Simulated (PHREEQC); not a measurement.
PHREEQC input (ion-association model, phreeqc.dat):

```
SOLUTION 1
  temp 15
  units mol/kgw
  pH 7 charge
  F 0.0157
  K 0.011
  P 0.0028
END
```

Output (species under 1e-10 mol/kgw left out):

```
Initial solution 1.

-----------------------------Solution composition------------------------------

	Elements           Molality       Moles

	F                 1.570e-02   1.570e-02
	K                 1.100e-02   1.100e-02
	P                 2.800e-03   2.800e-03

----------------------------Description of solution----------------------------

                                       pH  =   3.193      Charge balance
                                       pe  =   4.000
    Specific Conductance (µS/cm,  15°C)  = 1181
                        Density (g/cm³)  =   0.99985
                               Volume (L)  =   1.00116
                        Activity of water  =   0.999
                 Ionic strength (mol/kgw)  =   1.171e-02
                       Mass of water (kg)  =   1.000e+00
                 Total alkalinity (eq/kg)  =  -7.500e-03
                       Temperature (°C)  =  15.00
                  Electrical balance (eq)  =   6.260e-11
 Percent error, 100*(Cat-|An|)/(Cat+|An|)  =   0.00
                               Iterations  =   9
                                  Total H  = 1.110255e+02
                                  Total O  = 5.551742e+01

----------------------------Distribution of species----------------------------

                                               Log       Log       Log    mole V
   Species          Molality    Activity  Molality  Activity     Gamma  cm³/mol

   H+              7.047e-04   6.410e-04    -3.152    -3.193    -0.041      0.00
   H2O             5.551e+01   9.995e-01     1.744    -0.000     0.000     18.03
F             1.570e-02
   F-              8.900e-03   7.963e-03    -2.051    -2.099    -0.048     -1.44
   HF              6.401e-03   6.418e-03    -2.194    -2.193     0.001     11.97
   HF2-            1.997e-04   1.792e-04    -3.700    -3.747    -0.047     21.56
K             1.100e-02
   K+              1.100e-02   9.846e-03    -1.959    -2.007    -0.048      8.70
   KHPO4-          4.571e-09   4.115e-09    -8.340    -8.386    -0.046     38.99
P             2.800e-03
   H2PO4-          2.605e-03   2.345e-03    -2.584    -2.630    -0.046     33.50
   H3PO4           1.951e-04   1.956e-04    -3.710    -3.709     0.001     46.78
   HPO4-2          3.278e-07   2.144e-07    -6.484    -6.669    -0.184      7.22
   KHPO4-          4.571e-09   4.115e-09    -8.340    -8.386    -0.046     38.99

------------------------------Saturation indices-------------------------------

  Phase               SI** log IAP   log K(288 K,   1 atm)

  H2(g)           -14.42    -17.49   -3.07  H2
  H2O(g)           -1.77     -0.00    1.77  H2O
  O2(g)           -57.92    -60.74   -2.81  O2

**For a gas, SI = log10(fugacity). Fugacity = pressure * phi / 1 atm.
  For ideal gases, phi = 1.
```

Precipitation was switched off in this run. Rows of some solids may be left out of the saturation table. The pe isn't typed and stays at its default of 4, so the indices of metals, sulfur and redox gases mean little. Solids whose constants lack an enthalpy keep their 25 °C log K in the table.
